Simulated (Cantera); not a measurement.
A freely propagating, adiabatic, planar premixed flame of 7.72 % C2H6, 22.5 % O2, 69.8 % N2, unburnt at 525 K and 9.87 atm; mixture-averaged transport, grid criteria slope 0.08 and curve 0.16, no radiation.

Computed with Cantera and GRI-Mech 3.0 (53 species, 325 reactions). Burning velocities carry a grid error of a few per cent, more on coarse grids.

**Question.** Predict: laminar burning velocity; thermal thickness; peak x(CH2); peak x(CH3); peak x(CH4).

**Answer.** 
* **laminar burning velocity**: 83.1 cm/s
* **thermal thickness**: 0.0374 mm
* **peak x(CH2)**: 0.000109
* **peak x(CH3)**: 0.00295
* **peak x(CH4)**: 0.00500
